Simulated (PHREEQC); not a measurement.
Part of a PHREEQC output (ion-association model, phreeqc.dat) (species under 1e-09 mol/kgw left out):

```
Initial solution 1.

-----------------------------Solution composition------------------------------

	Elements           Molality       Moles

	Cl                3.190e-02   3.190e-02
	Cu(2)             1.200e-02   1.200e-02

----------------------------Description of solution----------------------------

                                       pH  =   2.168      Charge balance
                                       pe  =   4.000
    Specific Conductance (µS/cm,  25°C)  = 5501
                        Density (g/cm³)  =   0.99867
                               Volume (L)  =   1.00324
                        Activity of water  =   0.999
                 Ionic strength (mol/kgw)  =   4.291e-02
                       Mass of water (kg)  =   1.000e+00
                 Total alkalinity (eq/kg)  =  -7.900e-03
                       Temperature (°C)  =  25.00
                  Electrical balance (eq)  =   3.235e-11
 Percent error, 100*(Cat-|An|)/(Cat+|An|)  =   0.00
                               Iterations  =   8
                                  Total H  = 1.110203e+02
                                  Total O  = 5.550622e+01

----------------------------Distribution of species----------------------------

                                               Log       Log       Log    mole V
   Species          Molality    Activity  Molality  Activity     Gamma  cm³/mol

   H+              7.900e-03   6.794e-03    -2.102    -2.168    -0.066      0.00
   H2O             5.551e+01   9.991e-01     1.744    -0.000     0.000     18.07
Cl            3.190e-02
   Cl-             3.140e-02   2.588e-02    -1.503    -1.587    -0.084     18.24
   CuCl+           4.863e-04   4.017e-04    -3.313    -3.396    -0.083      0.81
   CuCl2           5.528e-06   5.583e-06    -5.257    -5.253     0.004     31.02
Cu(2)         1.200e-02
   Cu+2            1.151e-02   5.767e-03    -1.939    -2.239    -0.300    -26.15
   CuCl+           4.863e-04   4.017e-04    -3.313    -3.396    -0.083      0.81
   CuCl2           5.528e-06   5.583e-06    -5.257    -5.253     0.004     31.02
   CuOH+           1.027e-08   8.481e-09    -7.989    -8.072    -0.083     (0)

------------------------------Saturation indices-------------------------------

  Phase               SI** log IAP   log K(298 K,   1 atm)

  H2(g)           -12.38    -15.49   -3.10  H2
  H2O(g)           -1.50     -0.00    1.50  H2O
  O2(g)           -58.52    -61.41   -2.89  O2

**For a gas, SI = log10(fugacity). Fugacity = pressure * phi / 1 atm.
  For ideal gases, phi = 1.
```

Problem. What share of the Cu does its main species hold, and what mean charge does dissolved Cu carry?

Solution. Cu+2 holds 96 % of the Cu; over all its species the charge per Cu is 1.96.

Precipitation was switched off in this run. Rows of some solids may be left out of the saturation table. The pe isn't typed and stays at its default of 4, so the indices of metals, sulfur and redox gases mean little.
